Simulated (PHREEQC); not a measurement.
Part of a PHREEQC output (ion-association model, phreeqc.dat) (species under 1e-09 mol/kgw left out):

```
Initial solution 1.

-----------------------------Solution composition------------------------------

	Elements           Molality       Moles

	C(4)              1.167e-05   1.167e-05  Equilibrium with CO2(g)
	F                 4.938e-01   4.938e-01
	N(-3)             1.620e-01   1.620e-01
	S(6)              8.100e-03   8.100e-03
	Si                8.100e-02   8.100e-02
	Tma               8.900e-05   8.900e-05

----------------------------Description of solution----------------------------

                                       pH  =   1.924      Charge balance
                                       pe  =   4.000
    Specific Conductance (µS/cm,  20°C)  = 12198
                        Density (g/cm³)  =   1.00677
                               Volume (L)  =   1.00856
                        Activity of water  =   0.995
                 Ionic strength (mol/kgw)  =   2.604e-01
                       Mass of water (kg)  =   1.000e+00
                 Total alkalinity (eq/kg)  =  -3.479e-01
                       Total CO2 (mol/kg)  =   1.167e-05
                       Temperature (°C)  =  20.00
                  Electrical balance (eq)  =   2.466e-13
 Percent error, 100*(Cat-|An|)/(Cat+|An|)  =   0.00
                               Iterations  =  17
                                  Total H  = 1.116846e+02
                                  Total O  = 5.553879e+01

----------------------------Distribution of species----------------------------

                                               Log       Log       Log    mole V
   Species          Molality    Activity  Molality  Activity     Gamma  cm³/mol

   H+              1.511e-02   1.192e-02    -1.821    -1.924    -0.103      0.00
   H2O             5.551e+01   9.954e-01     1.744    -0.002     0.000     18.05
C(4)          1.167e-05
   CO2             1.166e-05   1.239e-05    -4.933    -4.907     0.026     34.19
F             4.938e-01
   SiF6-2          8.096e-02   2.219e-02    -1.092    -1.654    -0.562     43.95
   HF              7.288e-03   7.739e-03    -2.137    -2.111     0.026     12.26
   F-              6.886e-04   4.733e-04    -3.162    -3.325    -0.163     -0.96
   HF2-            1.824e-05   1.348e-05    -4.739    -4.870    -0.131     22.24
N(-3)         1.620e-01
   NH4+            1.599e-01   1.051e-01    -0.796    -0.978    -0.182     18.11
   NH4SO4-         2.127e-03   1.572e-03    -2.672    -2.804    -0.131     37.24
   NH3             3.306e-09   3.510e-09    -8.481    -8.455     0.026     24.19
S(6)          8.100e-03
   SO4-2           4.338e-03   1.160e-03    -2.363    -2.935    -0.573     15.52
   NH4SO4-         2.127e-03   1.572e-03    -2.672    -2.804    -0.131     37.24
   HSO4-           1.635e-03   1.208e-03    -2.786    -2.918    -0.131     40.32
Si            8.100e-02
   SiF6-2          8.096e-02   2.219e-02    -1.092    -1.654    -0.562     43.95
   H4SiO4          3.741e-05   3.972e-05    -4.427    -4.401     0.026     52.53
Tma           8.900e-05
   Tma+            8.900e-05   6.234e-05    -4.051    -4.205    -0.155     (0)

------------------------------Saturation indices-------------------------------

  Phase               SI** log IAP   log K(293 K,   1 atm)

  Chalcedony       -0.79     -4.40   -3.61  SiO2
  CO2(g)           -3.50     -4.91   -1.41  CO2	 Pressure   0.0 atm, phi 1.000
  H2(g)           -11.89    -14.98   -3.09  H2
  H2O(g)           -1.64     -0.00    1.63  H2O
  NH3(g)          -10.36     -8.45    1.90  NH3
  O2(g)           -61.22    -64.07   -2.85  O2
  Quartz           -0.34     -4.40   -4.06  SiO2
  SiO2(a)          -1.64     -4.40   -2.75  SiO2

**For a gas, SI = log10(fugacity). Fugacity = pressure * phi / 1 atm.
  For ideal gases, phi = 1.
```

Question: What share of the S does its main species hold, and what mean charge does dissolved S carry?

Answer: SO4-2 holds 54 % of the S; over all its species the charge per S is -1.54.

No solid was allowed to form. Species that the database lacks are ignored. (CH3)4N+ isn't in the database: it is added as a free cation with an ion size of 4 Å. SiF6-2 is the database's only silicon fluoride. Rows of some solids may be left out of the saturation table. The pe isn't typed and stays at its default of 4, so the indices of metals, sulfur and redox gases mean little. The printed conductance leaves out ions that have no diffusion coefficient in the database.
